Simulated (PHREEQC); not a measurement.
PHREEQC input (ion-association model, wateq4f.dat):

```
SOLUTION 1
  temp 25
  units mol/kgw
  pH 7 charge
  N(5) 0.0945
  Pb 0.036
  S(6) 0.00195
  Na 0.0039
END
```

Output:

```
Initial solution 1.

-----------------------------Solution composition------------------------------

	Elements           Molality       Moles

	N(5)              9.450e-02   9.450e-02
	Na                3.900e-03   3.900e-03
	Pb                3.600e-02   3.600e-02
	S(6)              1.950e-03   1.950e-03

----------------------------Description of solution----------------------------

                                       pH  =   1.742      Charge balance
                                       pe  =   4.000
                        Activity of water  =   0.998
                 Ionic strength (mol/kgw)  =   1.105e-01
                       Mass of water (kg)  =   1.000e+00
                 Total alkalinity (eq/kg)  =  -2.250e-02
                       Temperature (°C)  =  25.00
                  Electrical balance (eq)  =  -1.130e-14
 Percent error, 100*(Cat-|An|)/(Cat+|An|)  =  -0.00
                               Iterations  =   9
                                  Total H  = 1.110349e+02
                                  Total O  = 5.579752e+01

----------------------------Distribution of species----------------------------

                                               Log       Log       Log    mole V
   Species          Molality    Activity  Molality  Activity     Gamma  cm³/mol

   H+              2.205e-02   1.811e-02    -1.657    -1.742    -0.086      0.00
   OH-             7.313e-13   5.514e-13   -12.136   -12.259    -0.123     (0)
   H2O             5.551e+01   9.975e-01     1.744    -0.001     0.000     18.07
H(0)          4.528e-15
   H2              2.264e-15   2.322e-15   -14.645   -14.634     0.011     (0)
N(5)          9.450e-02
   NO3-            8.393e-02   6.255e-02    -1.076    -1.204    -0.128     (0)
   PbNO3+          1.057e-02   8.197e-03    -1.976    -2.086    -0.110     (0)
Na            3.900e-03
   Na+             3.896e-03   3.026e-03    -2.409    -2.519    -0.110     (0)
   NaSO4-          3.794e-06   2.968e-06    -5.421    -5.528    -0.107     (0)
O(0)          0.000e+00
   O2              0.000e+00   0.000e+00   -63.125   -63.114     0.011     (0)
Pb            3.600e-02
   Pb+2            2.448e-02   8.860e-03    -1.611    -2.053    -0.441     (0)
   PbNO3+          1.057e-02   8.197e-03    -1.976    -2.086    -0.110     (0)
   PbSO4           9.504e-04   9.748e-04    -3.022    -3.011     0.011     (0)
   Pb(SO4)2-2      2.765e-06   1.001e-06    -5.558    -6.000    -0.441     (0)
   Pb2OH+3         1.857e-08   1.887e-09    -7.731    -8.724    -0.993     (0)
   PbOH+           1.227e-08   9.515e-09    -7.911    -8.022    -0.110     (0)
   Pb(OH)2         1.988e-16   2.039e-16   -15.702   -15.691     0.011     (0)
   Pb3(OH)4+2      2.331e-23   8.437e-24   -22.632   -23.074    -0.441     (0)
   Pb(OH)3-        1.662e-25   1.289e-25   -24.779   -24.890    -0.110     (0)
   Pb(OH)4-2       4.494e-35   1.627e-35   -34.347   -34.789    -0.441     (0)
S(6)          1.950e-03
   PbSO4           9.504e-04   9.748e-04    -3.022    -3.011     0.011     (0)
   SO4-2           5.427e-04   1.957e-04    -3.265    -3.709    -0.443     (0)
   HSO4-           4.476e-04   3.445e-04    -3.349    -3.463    -0.114     (0)
   NaSO4-          3.794e-06   2.968e-06    -5.421    -5.528    -0.107     (0)
   Pb(SO4)2-2      2.765e-06   1.001e-06    -5.558    -6.000    -0.441     (0)

------------------------------Saturation indices-------------------------------

  Phase               SI** log IAP   log K(298 K,   1 atm)

  Anglesite         2.03     -5.76   -7.79  PbSO4
  H2(g)           -11.48    -14.63   -3.15  H2
  H2O(g)           -1.51     -0.00    1.51  H2O
  Larnakite        -4.05     -4.33   -0.28  PbO:PbSO4
  Litharge        -11.29      1.43   12.72  PbO
  Massicot        -11.48      1.43   12.91  PbO
  Minium          -57.92     15.77   73.69  Pb3O4
  Mirabilite       -7.64     -8.76   -1.11  Na2SO4:10H2O
  O2(g)           -60.22    -63.11   -2.89  O2
  Pb(OH)2          -6.72      1.43    8.15  Pb(OH)2
  Pb2O(OH)2       -23.34      2.86   26.20  PbO:Pb(OH)2
  Pb2O3           -46.70     14.34   61.04  Pb2O3
  Pb3O2SO4        -13.30     -2.90   10.40  PbSO4:2PbO
  Pb4(OH)6SO4     -22.57     -1.47   21.10  Pb4(OH)6SO4
  Pb4O3SO4        -23.57     -1.47   22.10  PbSO4:3PbO
  PbMetal         -14.32    -10.05    4.27  Pb
  PbO:0.3H2O      -11.55      1.43   12.98  PbO:0.33H2O
  Plattnerite     -36.39     12.91   49.30  PbO2
  Thenardite       -8.57     -8.75   -0.18  Na2SO4

**For a gas, SI = log10(fugacity). Fugacity = pressure * phi / 1 atm.
  For ideal gases, phi = 1.
```

Precipitation was switched off in this run. Saturation is exceeded, for instance for Anglesite; the values hold only as long as no solid forms. Rows of some solids may be left out of the saturation table. The pe isn't typed and stays at its default of 4, so the indices of metals, sulfur and redox gases mean little.
